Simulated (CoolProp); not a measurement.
The fluid at 293.15 K and 0.259 MPa (stagnation) flows isentropically through a choked orifice. The same conditions are run with several fluids, on thermodynamics alone (safety and materials aside).

Values from CoolProp's reference Helmholtz-energy equation of state of each fluid (R1234yf: Lemmon 2022; dry air: Lemmon 2000; ammonia: Gao 2020; R143a: Lemmon and Jacobsen 2000; R410A: Lemmon 2003). Blends and air are pseudo-pure fits.

Problem. Rank R1234yf, dry air, ammonia, R143a, R410A by throat to inlet pressure ratio, highest first.

Solution. R1234yf (0.592), R143a (0.583), R410A (0.571), ammonia (0.544), dry air (0.528)

| fluid | mass flux (kg/(m² s)) | throat temperature (K) |
|---|---|---|
| R1234yf | 1130 | 279.4 |
| dry air | 612 | 244.1 |
| ammonia | 464 | 254.3 |
| R143a | 979 | 275.3 |
| R410A | 922 | 269.3 |
